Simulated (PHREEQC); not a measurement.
Predominance of As at 10 °C: total As 5e-05 mol/kgw, in an inert sodium salt; pH is set by adding NaOH or an inert acid, and the ionic strength runs from 0.10 to 0.23 mol/kgw over the map. No CO2 enters from the air. The second axis is pe, inside the stability field of water, with full redox equilibrium. Solids allowed: Arsenolite, As_native. Others were left out.  Each point names the form that holds most of the As.

Equilibrium calculation in PHREEQC: ion-association model, wateq4f.dat.

**Question.** At pe = -9, how does the predominant form change with pH (grid from 10 to 13, step 1)?

**Answer.** As_native (solid) at pH 10 to 11; H2AsO3- at pH 12; AsO4-3 at pH 13.

**Question.** At pe = -4, how does the predominant form change with pH (grid from 5 to 13, step 1)?

**Answer.** As_native (solid) at pH 5 to 7; H3AsO3 (aq) at pH 8 to 9; HAsO4-2 at pH 10 to 11; AsO4-3 at pH 12 to 13.

Phases and species missing from the database can't appear, and slow reactions may keep a real system off this map. Constants without temperature data keep their 25 °C values here.
